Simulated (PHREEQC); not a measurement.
Part of a PHREEQC output (Pitzer model, pitzer.dat) (species under 1e-09 mol/kgw left out):

```
Initial solution 1.

-----------------------------Solution composition------------------------------

	Elements           Molality       Moles

	Br                3.000e+00   3.000e+00
	C(4)              4.270e-06   4.270e-06  Equilibrium with CO2(g)
	Cl                4.800e+00   4.800e+00
	Mg                2.800e-01   2.800e-01
	Na                7.800e+00   7.800e+00
	S(6)              2.800e-01   2.800e-01

----------------------------Description of solution----------------------------

                                       pH  =   4.894      Charge balance
                                       pe  =   4.000
    Specific Conductance (µS/cm,  25°C)  = 249199
                        Density (g/cm³)  =   1.35475
                               Volume (L)  =   1.19794
                        Activity of water  =   0.634
                 Ionic strength (mol/kgw)  =   8.920e+00
                       Mass of water (kg)  =   1.000e+00
                 Total alkalinity (eq/kg)  =   2.047e-14
                       Total CO2 (mol/kg)  =   4.270e-06
                       Temperature (°C)  =  25.00
                  Electrical balance (eq)  =   1.166e-12
 Percent error, 100*(Cat-|An|)/(Cat+|An|)  =   0.00
                               Iterations  =  28
                         Gamma iterations  =   6
                      Osmotic coefficient  =   1.56360
                         Density of water  =   0.99704
                                  Total H  = 1.110124e+02
                                  Total O  = 5.662623e+01

----------------------------Distribution of species----------------------------

                                                    MacInnes  MacInnes
                                MacInnes       Log       Log       Log    mole V
   Species          Molality    Activity  Molality  Activity     Gamma  cm³/mol

   H+              5.847e-07   1.276e-05    -6.233    -4.894     1.339      0.00
   OH-             3.111e-09   5.031e-10    -8.507    -9.298    -0.791      8.40
   H2O             5.551e+01   6.343e-01     1.744    -0.198     0.000     18.07
Br            3.000e+00
   Br-             3.000e+00   3.011e+00     0.477     0.479     0.002     26.30
C(4)          4.270e-06
   CO2             2.681e-06   1.076e-05    -5.572    -4.968     0.604     34.43
   HCO3-           1.578e-06   2.436e-07    -5.802    -6.613    -0.811     42.29
   MgCO3           1.110e-08   1.110e-08    -7.955    -7.955     0.000    -17.09
Cl            4.800e+00
   Cl-             4.800e+00   3.305e+00     0.681     0.519    -0.162     20.47
Mg            2.800e-01
   Mg+2            2.800e-01   1.499e+01    -0.553     1.176     1.729    -16.52
   MgOH+           2.144e-06   1.156e-06    -5.669    -5.937    -0.268     (0)
   MgCO3           1.110e-08   1.110e-08    -7.955    -7.955     0.000    -17.09
Na            7.800e+00
   Na+             7.800e+00   2.427e+01     0.892     1.385     0.493      1.84
S(6)          2.800e-01
   SO4-2           2.800e-01   8.940e-04    -0.553    -3.049    -2.496     28.93
   HSO4-           3.163e-06   1.087e-06    -5.500    -5.964    -0.464     42.30

------------------------------Saturation indices-------------------------------

  Phase               SI** log IAP   log K(298 K,   1 atm)

  Bischofite       -3.56      1.03    4.59  MgCl2:6H2O
  Brucite          -6.54    -17.42  -10.88  Mg(OH)2
  Burkeite         -9.07     -9.85   -0.77  Na6CO3(SO4)2
  CO2(g)           -3.50     -4.97   -1.47  CO2	 Pressure   0.0 atm, phi 1.000
  Epsomite         -1.41     -3.26   -1.85  MgSO4:7H2O
  H2O(g)           -1.70     -0.20    1.50  H2O
  Halite            0.32      1.90    1.58  NaCl
  Hexahydrite      -1.49     -3.06   -1.57  MgSO4:6H2O
  Kieserite        -1.80     -2.07   -0.27  MgSO4:H2O
  Leonhardite      -1.78     -2.66   -0.89  MgSO4:4H2O
  Magnesite        -3.05    -10.88   -7.83  MgCO3
  MgCl2_2H2O      -12.74      1.82   14.56  MgCl2:2H2O
  MgCl2_4H2O       -5.56      1.42    6.98  MgCl2:4H2O
  Mirabilite       -1.02     -2.26   -1.24  Na2SO4:10H2O
  Nahcolite        -4.83    -15.57  -10.74  NaHCO3
  Natron          -10.44    -11.27   -0.82  Na2CO3:10H2O
  Pentahydrite     -1.58     -2.86   -1.28  MgSO4:5H2O
  Thenardite        0.02     -0.28   -0.30  Na2SO4
  Trona           -13.87    -25.25  -11.38  Na3H(CO3)2:2H2O

**For a gas, SI = log10(fugacity). Fugacity = pressure * phi / 1 atm.
  For ideal gases, phi = 1.
```

What share of the C does its main species hold, and what mean charge does dissolved C carry?

CO2 holds 63 % of the C; over all its species the charge per C is -0.37.

Precipitation was switched off in this run. Examples of supersaturated solids here: Halite. Others may be too. Complexes and solids missing from the database can't appear. In brines, pH and single-ion activities rest on the MacInnes convention. Rows of some solids may be left out of the saturation table. The pe isn't typed and stays at its default of 4, so the indices of metals, sulfur and redox gases mean little.
